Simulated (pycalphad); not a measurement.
An equivalent pycalphad script:

```python
from pycalphad import Database, equilibrium, calculate, variables as v
import numpy as np
db = Database('COST507.tdb')
comps = ['ZR', 'SI', 'VA']
phases = ['BCC_A2', 'DIAMOND_A4', 'HCP_A3', 'LIQUID', 'OMEGA', 'SI2ZR', 'SI2ZR3', 'SI3ZR5', 'SI4ZR5', 'SIZR', 'SIZR2', 'SIZR3']
eq = equilibrium(db, comps, phases, {v.X('SI'): 0.357, v.T: np.arange(2800, 499, -40), v.P: 101325, v.N: 1}, output=['HM', 'SM'])
```

Computed with pycalphad from the COST 507 light-alloy database (1999), at 1 atm. The data set is of 1999 and partly superseded. Amounts are mole fractions of atoms. Diffusion is slow at the low end, where real alloys seldom reach equilibrium.

Results at three of the temperatures:

```
T = 2240.00 K, P = 101325 Pa, N = 1 mol of atoms
G = -205873 J/mol, H = -14440 J/mol, S = 85.46 J/(mol K)  (SER reference)
chemical potentials (J/mol): Zr -182087, Si -248716
phase             fraction      x(Zr)      x(Si)
SI3ZR5              0.8915     0.6250     0.3750
LIQUID              0.1085     0.7909     0.2091
```

```
T = 2160.00 K, P = 101325 Pa, N = 1 mol of atoms
G = -199237 J/mol, H = -25173 J/mol, S = 80.59 J/(mol K)  (SER reference)
chemical potentials (J/mol): Zr -173118, Si -246280
phase             fraction      x(Zr)      x(Si)
SI3ZR5              0.5680     0.6250     0.3750
SIZR2               0.4320     0.6667     0.3333
```

```
T = 1200.00 K, P = 101325 Pa, N = 1 mol of atoms
G = -130847 J/mol, H = -57047 J/mol, S = 61.50 J/(mol K)  (SER reference)
chemical potentials (J/mol): Zr -93311, Si -198454
phase             fraction      x(Zr)      x(Si)
SIZR2               0.6450     0.6667     0.3333
SI2ZR3              0.3550     0.6000     0.4000
```

Changes of the phase set, refined by bisection:

```tsv
T (K)	phases above	phases below
2484.6	liquid	liquid + SI2ZR3
2455.4	liquid + SI2ZR3	liquid + SI3ZR5
2200 ± 1	liquid + SI3ZR5	SI3ZR5 + SIZR2
2025.2	SI3ZR5 + SIZR2	SI2ZR3 + SIZR2
```

Database names, with the compositions (at.%) that they take in these runs: SI2ZR3: Zr 60 Si 40; SI3ZR5: Zr 62 Si 38; SIZR2: Zr 67 Si 33.
